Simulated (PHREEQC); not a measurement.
Part of a PHREEQC output (ion-association model, phreeqc.dat) (species under 1e-09 mol/kgw left out):

```
Initial solution 1.

-----------------------------Solution composition------------------------------

	Elements           Molality       Moles

	Br                4.030e-06   4.030e-06
	Ca                2.006e-03   2.006e-03
	Cl                1.052e-03   1.052e-03
	Cu(2)             5.980e-06   5.980e-06
	K                 2.762e-03   2.762e-03
	Mg                4.195e-05   4.195e-05
	Mn(2)             2.712e-06   2.712e-06
	Na                7.090e-04   7.090e-04
	S(6)              3.914e-03   3.914e-03

----------------------------Description of solution----------------------------

                                       pH  =   3.080
                                       pe  =  12.600
    Specific Conductance (µS/cm,  25°C)  = 1217
                        Density (g/cm³)  =   0.99759
                               Volume (L)  =   1.00304
                        Activity of water  =   1.000
                 Ionic strength (mol/kgw)  =   1.268e-02
                       Mass of water (kg)  =   1.000e+00
                 Total alkalinity (eq/kg)  =  -1.111e-03
                       Temperature (°C)  =  25.00
                  Electrical balance (eq)  =  -1.892e-04
 Percent error, 100*(Cat-|An|)/(Cat+|An|)  =  -1.22
                               Iterations  =   4
                                  Total H  = 1.110135e+02
                                  Total O  = 5.552187e+01

----------------------------Distribution of species----------------------------

                                               Log       Log       Log    mole V
   Species          Molality    Activity  Molality  Activity     Gamma  cm³/mol

   H+              9.185e-04   8.318e-04    -3.037    -3.080    -0.043      0.00
   H2O             5.551e+01   9.998e-01     1.744    -0.000     0.000     18.07
Br            4.030e-06
   Br-             4.030e-06   3.578e-06    -5.395    -5.446    -0.052     24.63
Ca            2.006e-03
   Ca+2            1.617e-03   1.040e-03    -2.791    -2.983    -0.192    -17.89
   CaSO4           3.862e-04   3.873e-04    -3.413    -3.412     0.001      7.50
   CaHSO4+         2.374e-06   2.117e-06    -5.624    -5.674    -0.050     (0)
Cl            1.052e-03
   Cl-             1.052e-03   9.368e-04    -2.978    -3.028    -0.050     18.15
   CuCl+           8.584e-09   7.650e-09    -8.066    -8.116    -0.050      0.71
   MnCl+           6.035e-09   5.398e-09    -8.219    -8.268    -0.048     -3.03
Cu(2)         5.980e-06
   Cu+2            4.678e-06   3.034e-06    -5.330    -5.518    -0.188    -26.37
   CuSO4           1.293e-06   1.297e-06    -5.888    -5.887     0.001     13.09
   CuCl+           8.584e-09   7.650e-09    -8.066    -8.116    -0.050      0.71
K             2.762e-03
   K+              2.722e-03   2.422e-03    -2.565    -2.616    -0.051      9.08
   KSO4-           3.980e-05   3.565e-05    -4.400    -4.448    -0.048     34.18
Mg            4.195e-05
   Mg+2            3.185e-05   2.064e-05    -4.497    -4.685    -0.188    -21.58
   MgSO4           1.010e-05   1.013e-05    -4.996    -4.994     0.001      5.84
Mn(2)         2.712e-06
   Mn+2            2.181e-06   1.415e-06    -5.661    -5.849    -0.188    -19.70
   MnSO4           5.252e-07   5.268e-07    -6.280    -6.278     0.001     22.54
   MnCl+           6.035e-09   5.398e-09    -8.219    -8.268    -0.048     -3.03
Na            7.090e-04
   Na+             7.017e-04   6.270e-04    -3.154    -3.203    -0.049     -1.36
   NaSO4-          7.348e-06   6.581e-06    -5.134    -5.182    -0.048     14.44
S(6)          3.914e-03
   SO4-2           3.277e-03   2.094e-03    -2.485    -2.679    -0.194     14.82
   CaSO4           3.862e-04   3.873e-04    -3.413    -3.412     0.001      7.50
   HSO4-           1.899e-04   1.694e-04    -3.722    -3.771    -0.050     40.35
   KSO4-           3.980e-05   3.565e-05    -4.400    -4.448    -0.048     34.18
   MgSO4           1.010e-05   1.013e-05    -4.996    -4.994     0.001      5.84
   NaSO4-          7.348e-06   6.581e-06    -5.134    -5.182    -0.048     14.44
   CaHSO4+         2.374e-06   2.117e-06    -5.624    -5.674    -0.050     (0)
   CuSO4           1.293e-06   1.297e-06    -5.888    -5.887     0.001     13.09
   MnSO4           5.252e-07   5.268e-07    -6.280    -6.278     0.001     22.54

------------------------------Saturation indices-------------------------------

  Phase               SI** log IAP   log K(298 K,   1 atm)

  Gypsum           -1.08     -5.66   -4.58  CaSO4:2H2O
  H2(g)           -31.41    -34.51   -3.10  H2
  H2O(g)           -1.50     -0.00    1.50  H2O
  Halite           -7.80     -6.23    1.57  NaCl
  Hausmannite     -28.74     32.29   61.03  Mn3O4
  Manganite        -9.35     15.99   25.34  MnOOH
  O2(g)           -20.47    -23.36   -2.89  O2
  Pyrochroite     -14.89      0.31   15.20  Mn(OH)2
  Pyrolusite       -9.71     31.67   41.38  MnO2:H2O
  Sylvite          -6.54     -5.64    0.90  KCl

**For a gas, SI = log10(fugacity). Fugacity = pressure * phi / 1 atm.
  For ideal gases, phi = 1.
```

Task: What share of the Mg does its main species hold, and what mean charge does dissolved Mg carry?

Result: Mg+2 holds 76 % of the Mg; over all its species the charge per Mg is 1.52.

No solid was allowed to form. Rows of some solids may be left out of the saturation table.
